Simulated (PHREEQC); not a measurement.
Predominance of Mn at 25 °C: total Mn 0.002 mol/kgw, F 0.0013, C(4) 0.026, in an inert sodium salt; pH is set by adding NaOH or an inert acid, and the ionic strength runs from 0.19 to 0.36 mol/kgw over the map. No CO2 enters from the air. The second axis is pe, inside the stability field of water, with full redox equilibrium; C(-4) is shut off. Only these solids could form: Rhodochrosite, Pyrochroite, Pyrolusite, Manganite, Hausmannite, Bixbyite.  Each point names the form that holds most of the Mn.

The numbers come from PHREEQC with the ion-association model, wateq4f.dat.

Question: Which form predominates at each of these points? (1) pH 13, pe -7 (Eh -0.41 V); (2) pH 13, pe 6.5 (Eh 0.38 V); (3) pH 1, pe 17 (Eh 1.01 V); (4) pH 13, pe -1 (Eh -0.06 V).

Answer: (1) Pyrochroite (solid); (2) Pyrolusite (solid); (3) Mn+2; (4) Hausmannite (solid).

Phases and species missing from the database can't appear, and slow reactions may keep a real system off this map.
